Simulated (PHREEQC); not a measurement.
Part of a PHREEQC output (ion-association model, wateq4f.dat) (species under 1e-09 mol/kgw left out):

```
Initial solution 1.

-----------------------------Solution composition------------------------------

	Elements           Molality       Moles

	Cu(2)             4.800e-03   4.800e-03
	K                 1.000e-01   1.000e-01
	N(5)              1.132e-01   1.132e-01
	Pb                1.800e-03   1.800e-03

----------------------------Description of solution----------------------------

                                       pH  =   4.754      Charge balance
                                       pe  =   4.000
                        Activity of water  =   0.996
                 Ionic strength (mol/kgw)  =   1.185e-01
                       Mass of water (kg)  =   1.000e+00
                 Total alkalinity (eq/kg)  =   1.348e-11
                       Temperature (°C)  =  47.00
                  Electrical balance (eq)  =   2.312e-11
 Percent error, 100*(Cat-|An|)/(Cat+|An|)  =   0.00
                               Iterations  =   9
                                  Total H  = 1.110125e+02
                                  Total O  = 5.584584e+01

----------------------------Distribution of species----------------------------

                                               Log       Log       Log    mole V
   Species          Molality    Activity  Molality  Activity     Gamma  cm³/mol

   H+              2.168e-05   1.761e-05    -4.664    -4.754    -0.090      0.00
   OH-             3.392e-09   2.511e-09    -8.470    -8.600    -0.131     (0)
   H2O             5.551e+01   9.963e-01     1.744    -0.002     0.000     18.21
Cu(2)         4.800e-03
   Cu+2            4.779e-03   1.759e-03    -2.321    -2.755    -0.434     (0)
   Cu2(OH)2+2      9.750e-06   3.313e-06    -5.011    -5.480    -0.469     (0)
   CuOH+           1.329e-06   9.951e-07    -5.877    -6.002    -0.126     (0)
   Cu(OH)2         1.144e-07   1.176e-07    -6.941    -6.930     0.012     (0)
K             1.000e-01
   K+              1.000e-01   7.432e-02    -1.000    -1.129    -0.129     (0)
N(5)          1.132e-01
   NO3-            1.126e-01   8.226e-02    -0.949    -1.085    -0.136     (0)
   PbNO3+          6.321e-04   4.826e-04    -3.199    -3.316    -0.117     (0)
Pb            1.800e-03
   Pb+2            1.167e-03   3.966e-04    -2.933    -3.402    -0.469     (0)
   PbNO3+          6.321e-04   4.826e-04    -3.199    -3.316    -0.117     (0)
   PbOH+           5.729e-07   4.374e-07    -6.242    -6.359    -0.117     (0)
   Pb2OH+3         4.406e-08   3.884e-09    -7.356    -8.411    -1.055     (0)

------------------------------Saturation indices-------------------------------

  Phase               SI** log IAP   log K(320 K,   1 atm)

  Cu(OH)2          -1.12      6.75    7.87  Cu(OH)2
  Cu2(OH)3NO3      -0.70      7.66    8.37  Cu2(OH)3NO3
  H2(g)           -17.51    -20.75   -3.24  H2
  H2O(g)           -0.98     -0.00    0.98  H2O
  Litharge         -5.79      6.11   11.89  PbO
  Massicot         -5.96      6.11   12.06  PbO
  Minium          -32.69     35.82   68.51  Pb3O4
  O2(g)           -41.26    -44.28   -3.02  O2
  Pb(OH)2          -1.34      6.10    7.45  Pb(OH)2
  Pb2O(OH)2       -13.99     12.21   26.20  PbO:Pb(OH)2
  Pb2O3           -31.32     29.72   61.04  Pb2O3
  PbMetal         -15.69    -11.40    4.29  Pb
  PbO:0.3H2O       -6.88      6.10   12.98  PbO:0.33H2O
  Plattnerite     -22.13     23.61   45.74  PbO2
  Tenorite         -0.10      6.75    6.85  CuO

**For a gas, SI = log10(fugacity). Fugacity = pressure * phi / 1 atm.
  For ideal gases, phi = 1.
```

**Question.** What share of the Pb does its main species hold, and what mean charge does dissolved Pb carry?

**Answer.** Pb+2 holds 65 % of the Pb; over all its species the charge per Pb is 1.65.

This is a speciation only: nothing precipitates in the calculation. Constants without temperature data keep their 25 °C values here. Rows of some solids may be left out of the saturation table. The pe isn't typed and stays at its default of 4, so the indices of metals, sulfur and redox gases mean little. Solids whose constants lack an enthalpy keep their 25 °C log K in the table.
